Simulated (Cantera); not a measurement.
A freely propagating, adiabatic, planar premixed flame of 5.38 % C2H6, 19.8 % O2, 74.8 % N2, equivalence ratio 0.95, unburnt at 673 K and 500000 Pa; multicomponent+Soret transport, grid criteria slope 0.08 and curve 0.16, no radiation.

Computed with Cantera and GRI-Mech 3.0 (53 species, 325 reactions). Burning velocities carry a grid error of a few per cent, more on coarse grids.

x: mole fraction of selected species; z is measured from the peak of heat release.

| z (mm) | T (K) | u (m/s) | x C2H6 | x O2 | x H2O | x HCN | x C2H | x CO |
|---|---|---|---|---|---|---|---|---|
| -0.225 | 673 | 1.18 | 0.0538 | 0.198 | 6.56e-5 | <1e-8 | <1e-8 | 7.33e-6 |
| -0.150 | 675 | 1.19 | 0.0537 | 0.197 | 0.000523 | <1e-8 | <1e-8 | 7.70e-5 |
| -0.112 | 683 | 1.20 | 0.0536 | 0.197 | 0.00184 | <1e-8 | <1e-8 | 0.000334 |
| -0.0749 | 733 | 1.30 | 0.0526 | 0.192 | 0.00836 | … | <1e-8 | 0.00206 |
| -0.0374 | 1052 | 1.89 | 0.0396 | 0.160 | 0.0410 | … | <1e-8 | 0.0148 |
| -0.0187 | 1441 | 2.65 | 0.0175 | 0.119 | 0.0775 | … | 3.04e-8 | 0.0334 |
| 0 | 1846 | 3.45 | 0.00111 | 0.0708 | 0.114 | … | 1.91e-6 | 0.0539 |
| 0.0187 | 2036 | 3.81 | 2.82e-6 | 0.0433 | 0.131 | … | 1.36e-6 | 0.0528 |
| 0.0374 | 2112 | 3.93 | <1e-8 | 0.0330 | 0.134 | … | 6.70e-8 | 0.0427 |
| 0.0749 | 2203 | 4.07 | <1e-8 | 0.0263 | 0.137 | … | <1e-8 | 0.0312 |
| 0.150 | 2301 | 4.23 | <1e-8 | 0.0216 | 0.141 | <1e-8 | <1e-8 | 0.0234 |
| 0.299 | 2385 | 4.36 | <1e-8 | 0.0180 | 0.146 | <1e-8 | <1e-8 | 0.0179 |
| 0.599 | 2439 | 4.44 | <1e-8 | 0.0154 | 0.150 | <1e-8 | <1e-8 | 0.0137 |

Problem. Complete the blanks.

Solution. 
- -0.0749, x HCN: 6.17e-8
- -0.0374, x HCN: 6.21e-7
- -0.0187, x HCN: 1.63e-6
- 0, x HCN: 3.40e-6
- 0.0187, x HCN: 3.11e-6
- 0.0374, x HCN: 1.22e-6
- 0.0749, x HCN: 1.38e-7
